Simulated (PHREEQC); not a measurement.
PHREEQC input (ion-association model, phreeqc.dat):

```
SOLUTION 1
  temp 25
  units mol/kgw
  pH 7 charge
  Cl 0.02
  S(6) 0.1535
  Fe(2) 0.14
  Fe(3) 0.009
END
```

Output (species under 1e-08 mol/kgw left out):

```
Initial solution 1.

-----------------------------Solution composition------------------------------

	Elements           Molality       Moles

	Cl                2.000e-02   2.000e-02
	Fe(2)             1.400e-01   1.400e-01
	Fe(3)             9.000e-03   9.000e-03
	S(6)              1.535e-01   1.535e-01

----------------------------Description of solution----------------------------

                                       pH  =   2.313      Charge balance
                                       pe  =   4.000
    Specific Conductance (µS/cm,  25°C)  = 14050
                        Density (g/cm³)  =   1.01927
                               Volume (L)  =   1.00445
                        Activity of water  =   0.996
                 Ionic strength (mol/kgw)  =   3.146e-01
                       Mass of water (kg)  =   1.000e+00
                 Total alkalinity (eq/kg)  =  -3.800e-02
                       Temperature (°C)  =  25.00
                  Electrical balance (eq)  =   1.312e-13
 Percent error, 100*(Cat-|An|)/(Cat+|An|)  =   0.00
                               Iterations  =  11
                                  Total H  = 1.110327e+02
                                  Total O  = 5.612035e+01

---------------------------------Redox couples---------------------------------

	Redox couple             pe  Eh (volts)

	Fe(2)/Fe(3)         10.0591      0.5951

----------------------------Distribution of species----------------------------

                                               Log       Log       Log    mole V
   Species          Molality    Activity  Molality  Activity     Gamma  cm³/mol

   H+              6.227e-03   4.861e-03    -2.206    -2.313    -0.108      0.00
   H2O             5.551e+01   9.957e-01     1.744    -0.002     0.000     18.07
Cl            2.000e-02
   Cl-             1.942e-02   1.325e-02    -1.712    -1.878    -0.166     18.56
   FeCl+           5.428e-04   3.976e-04    -3.265    -3.401    -0.135     (0)
   FeCl+2          3.752e-05   9.519e-06    -4.426    -5.021    -0.596     (0)
   FeCl2+          7.937e-07   5.633e-07    -6.100    -6.249    -0.149     (0)
Fe(2)         1.400e-01
   Fe+2            7.601e-02   2.175e-02    -1.119    -1.663    -0.543    -21.08
   FeSO4           6.061e-02   6.516e-02    -1.217    -1.186     0.031     18.97
   FeHSO4+         2.842e-03   2.082e-03    -2.546    -2.682    -0.135     (0)
   FeCl+           5.428e-04   3.976e-04    -3.265    -3.401    -0.135     (0)
Fe(3)         9.000e-03
   FeSO4+          6.194e-03   4.396e-03    -2.208    -2.357    -0.149     (0)
   Fe(SO4)2-       2.212e-03   1.621e-03    -2.655    -2.790    -0.135     (0)
   Fe+3            2.213e-04   2.379e-05    -3.655    -4.624    -0.969     (0)
   FeHSO4+2        1.987e-04   5.722e-05    -3.702    -4.242    -0.541     (0)
   FeOH+2          1.240e-04   3.147e-05    -3.906    -4.502    -0.596     (0)
   FeCl+2          3.752e-05   9.519e-06    -4.426    -5.021    -0.596     (0)
   Fe2(OH)2+4      3.873e-06   2.666e-08    -5.412    -7.574    -2.162     (0)
   Fe(OH)2+        2.970e-06   2.135e-06    -5.527    -5.671    -0.143     (0)
   FeCl2+          7.937e-07   5.633e-07    -6.100    -6.249    -0.149     (0)
   Fe3(OH)4+5      2.842e-08   1.189e-11    -7.546   -10.925    -3.378     (0)
S(6)          1.535e-01
   SO4-2           6.836e-02   1.685e-02    -1.165    -1.773    -0.608     16.51
   FeSO4           6.061e-02   6.516e-02    -1.217    -1.186     0.031     18.97
   HSO4-           1.087e-02   7.963e-03    -1.964    -2.099    -0.135     40.75
   FeSO4+          6.194e-03   4.396e-03    -2.208    -2.357    -0.149     (0)
   FeHSO4+         2.842e-03   2.082e-03    -2.546    -2.682    -0.135     (0)
   Fe(SO4)2-       2.212e-03   1.621e-03    -2.655    -2.790    -0.135     (0)
   FeHSO4+2        1.987e-04   5.722e-05    -3.702    -4.242    -0.541     (0)

------------------------------Saturation indices-------------------------------

  Phase               SI** log IAP   log K(298 K,   1 atm)

  Fe(OH)3(a)       -2.58      2.31    4.89  Fe(OH)3
  Goethite          3.31      2.31   -1.00  FeOOH
  H2(g)           -12.68    -15.78   -3.10  H2
  H2O(g)           -1.50     -0.00    1.50  H2O
  Hematite          8.64      4.63   -4.01  Fe2O3
  Melanterite      -1.24     -3.45   -2.21  FeSO4:7H2O
  O2(g)           -57.94    -60.83   -2.89  O2

**For a gas, SI = log10(fugacity). Fugacity = pressure * phi / 1 atm.
  For ideal gases, phi = 1.
```

No solid was allowed to form. Saturation is exceeded, for instance for Hematite (slow to form), Goethite (slow to form); the values hold only as long as no solid forms. Rows of some solids may be left out of the saturation table. The pe isn't typed and stays at its default of 4, so the indices of metals, sulfur and redox gases mean little. The printed conductance leaves out ions that have no diffusion coefficient in the database.
